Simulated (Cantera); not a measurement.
## Silicon oxide and oxynitride deposition: TEOS + N2O + H2

A closed system holds: 1 mol TEOS, 3.7 mol N2O, a varied amount of H2, held at 17000 Pa.

Method: chemical equilibrium by Gibbs-energy minimisation in Cantera with the NASA 1993 tables (ideal gas, pure condensed phases). Candidate condensed phases: C, C6H6, C7H8, C8H18, H2O, Si, SiC, SiO2, Si2N2O, Si3N4; 151 gas species. The feed counts by its element totals alone. Mutual solubility and eutectic melting of coexisting phases are not modelled. The tables hold silica as quartz up to 1696 K and as liquid above; real silica turns to tridymite and cristobalite and melts near 1996 K. The numbers say what is thermodynamically allowed, not how fast it happens.

Stable condensed phases:

```
T in K \ n(H2) in mol
         11 18 26 34 41 49 56 64 71 79 86
   2100   A  A  A  A  A  A  A  A  A  A  A
   1900   A  A  A  A  A  A  A  A  A  A  A
   1700   B  B  B  B  B  B  B  B  B  B  B
   1500   C  C  C  C  C  C  C  C  C  C  C
   1300   D  D  D  D  D  D  D  D  D  D  E
   1100   D  D  D  D  D  D  D  D  D  D  D
    900   D  D  D  D  D  D  D  D  D  D  F
    700   D  D  F  F  F  F  F  F  F  F  F
    500   D  F  F  F  F  F  F  F  F  F  F
```

A: SiC; B: SiC + Si2N2O; C: C + Si2N2O; D: C + SiO2; E: C + SiO2 + Si2N2O; F: SiO2.
